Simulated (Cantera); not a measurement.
Silicon carbide growth: SiF4 + CH4 + H2

Input: 1 mol SiF4, 0.26 mol CH4, a varied amount of H2, held at 100 Torr.

Method: chemical equilibrium by Gibbs-energy minimisation in Cantera with the NASA 1993 tables (ideal gas, pure condensed phases). Candidate condensed phases: C, C6H6, C7H8, C8H18, Si, SiC; 113 gas species. The tables' values for SiF2, SiF3 are old estimates. Kinetics and transport are ignored.

Question: Map the stable condensed phases over T = 1102, 1202, 1302, 1402, 1502, 1602, 1702, 1802, 1902, 2002, 2102, 2202, 2302 °C and n(H2) in mol = 190, 230, 280, 340, 410, 500, 600, 730, 880, 1100, 1300, 1600, 1900.

Answer: 
```
T in °C \ n(H2) in mol
          190  230  280  340  410  500  600  730  880 1100 1300 1600 1900
   2302     A    A    A    A    A    A    A    A    A    A    A    A    A
   2202     A    A    A    A    A    A    A    A    A    A    A    A    A
   2102     A    A    A    A    A    A    A    A    A    A    A    A    A
   2002     A    A    A    A    A    A    A    A    A    A    A    A    A
   1902     B    B    B    B    B    B    A    A    A    A    A    A    A
   1802     B    B    B    B    B    B    B    B    B    B    B    B    B
   1702     B    B    B    B    B    B    B    B    B    B    B    B    B
   1602     B    B    B    B    B    B    B    B    B    B    B    B    B
   1502     B    B    B    B    B    B    B    B    B    B    B    B    B
   1402     B    B    B    B    B    B    B    B    B    B    B    B    B
   1302     B    B    B    B    B    B    B    B    B    B    B    B    B
   1202     C    B    B    B    B    B    B    B    B    B    B    B    B
   1102     C    C    B    B    B    B    B    B    B    B    B    B    B
```
A: gas only; B: SiC; C: C + SiC.
